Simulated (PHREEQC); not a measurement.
**Sulfide liquor: an equilibrium model**

Dissolve 0.0047 mol Na2S, 0.015 mol NaCl and 0.00011 mol ZnCl2 per kg of water at 68 °C. Closed to the air; pH follows from the charge balance.

Model: ion-association model, phreeqc.dat, run in PHREEQC.

Q: Give the saturation index SI = log(IAP/K) of Sphalerite (ZnS), Halite (NaCl), before anything precipitates. Which could form?

A: Sphalerite +4.79; Halite -5.17. Supersaturated: Sphalerite. (pH 10.41.)

The database's pK near 12.9 for HS-/S-2 is now thought far too low, so its S-2 is overstated. At this temperature some constants are extrapolated from 25 °C, and those without enthalpy data are left unchanged.
